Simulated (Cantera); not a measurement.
Input: 1 mol Si, 0.67 mol CO2, 31 mol H2.

Cantera equilibrium calculation (NASA polynomials, part measured and part estimated; ideal gas, pure solids and liquids). Candidate condensed phases: C, C6H6, C7H8, C8H18, H2O, Si, SiC, SiO2; 123 gas species. Mutual solubility and eutectic melting of coexisting phases are not modelled. The tables hold silica as quartz up to 1696 K and as liquid above; real silica turns to tridymite and cristobalite and melts near 1996 K. Kinetics and transport are ignored.

Question: What condenses at these points (T in K, P in Pa): (1773, 22); (1773, 3.6); (1873, 170000); (2123, 770); (1873, 1000000); (1973, 1000000)?

Answer: 
```json
[
 {"T (K)": "1773", "P in Pa": "22", "condensed phases": "SiC", "Si condensed (%)": "10.7"},
 {"T (K)": "1773", "P in Pa": "3.6", "condensed phases": "gas only", "Si condensed (%)": "0.0"},
 {"T (K)": "1873", "P in Pa": "170000", "condensed phases": "SiC", "Si condensed (%)": "16.5"},
 {"T (K)": "2123", "P in Pa": "770", "condensed phases": "gas only", "Si condensed (%)": "0.0"},
 {"T (K)": "1873", "P in Pa": "1000000", "condensed phases": "SiC + SiO2", "Si condensed (%)": "83.4"},
 {"T (K)": "1973", "P in Pa": "1000000", "condensed phases": "SiC + SiO2", "Si condensed (%)": "34.8"}
]
```
